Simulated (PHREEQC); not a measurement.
PHREEQC input (ion-association model, phreeqc.dat):

```
SOLUTION 1
  temp 25
  units mmol/kgw
  pH 7 charge
END
USE solution 1
INCREMENTAL_REACTIONS true
KINETICS 1
  Quartz
    -formula SiO2
    -m0 0.092
    -parms 38 1
  -steps 400000 234000 366000 590000 930000 1.48e+06 2.34e+06 3.66e+06 5.9e+06 9.3e+06 1.48e+07 2.34e+07 3.66e+07 5.9e+07 9.3e+07 1.48e+08
  -cvode true
EQUILIBRIUM_PHASES 1
  O2(g) -0.68 10
SELECTED_OUTPUT 1
  -reset false
  -pH true
  -pe true
  -ionic_strength true
  -water true
  -kinetic_reactants Quartz
  -totals Si
  -molalities H+ H4SiO4 OH- O2 H3SiO4- H2SiO4-2
  -saturation_indices Quartz
PRINT
  -reset false
END
```

Selected output (columns that matter, 16 of 16 rows; time (s) added in front):

```
time (s)	pH	mu	Si	m_H+	m_H4SiO4	m_OH-	si_Quartz	k_Quartz	dk_Quartz
400000	6.9973	1.0066e-07	2.8407e-08	1.0066e-07	2.8365e-08	1.0062e-07	-3.5668	0.092	-2.8407e-08
634000	6.9972	1.0068e-07	4.5022e-08	1.0068e-07	4.4957e-08	1.0061e-07	-3.3668	0.092	-1.6616e-08
1e+06	6.9972	1.007e-07	7.1004e-08	1.007e-07	7.09e-08	1.0059e-07	-3.1689	0.092	-2.5982e-08
1.59e+06	6.997	1.0073e-07	1.1287e-07	1.0073e-07	1.127e-07	1.0056e-07	-2.9676	0.092	-4.1865e-08
2.52e+06	6.9968	1.0077e-07	1.7881e-07	1.0077e-07	1.7855e-07	1.0051e-07	-2.7678	0.092	-6.5945e-08
4e+06	6.9965	1.0085e-07	2.8365e-07	1.0085e-07	2.8323e-07	1.0044e-07	-2.5674	0.092	-1.0483e-07
6.34e+06	6.996	1.0097e-07	4.4916e-07	1.0097e-07	4.4851e-07	1.0032e-07	-2.3678	0.092	-1.6551e-07
1e+07	6.9951	1.0116e-07	7.075e-07	1.0116e-07	7.0647e-07	1.0013e-07	-2.1705	0.091999	-2.5834e-07
1.59e+07	6.9939	1.0146e-07	1.1226e-06	1.0146e-07	1.121e-06	9.9832e-08	-1.97	0.091999	-4.151e-07
2.52e+07	6.9919	1.0193e-07	1.7736e-06	1.0193e-07	1.771e-06	9.937e-08	-1.7714	0.091998	-6.51e-07
4e+07	6.9887	1.0267e-07	2.8012e-06	1.0267e-07	2.7972e-06	9.8654e-08	-1.5729	0.091997	-1.0276e-06
6.34e+07	6.9839	1.0382e-07	4.4052e-06	1.0382e-07	4.399e-06	9.7566e-08	-1.3762	0.091996	-1.604e-06
1e+08	6.9767	1.0555e-07	6.8637e-06	1.0555e-07	6.8541e-06	9.5967e-08	-1.1836	0.091993	-2.4585e-06
1.59e+08	6.966	1.082e-07	1.0701e-05	1.082e-07	1.0686e-05	9.3621e-08	-0.9908	0.091989	-3.8372e-06
2.52e+08	6.9508	1.1204e-07	1.6447e-05	1.1204e-07	1.6425e-05	9.0408e-08	-0.8041	0.091984	-5.7458e-06
4e+08	6.9303	1.1746e-07	2.4878e-05	1.1746e-07	2.4847e-05	8.6241e-08	-0.6243	0.091975	-8.4315e-06
```
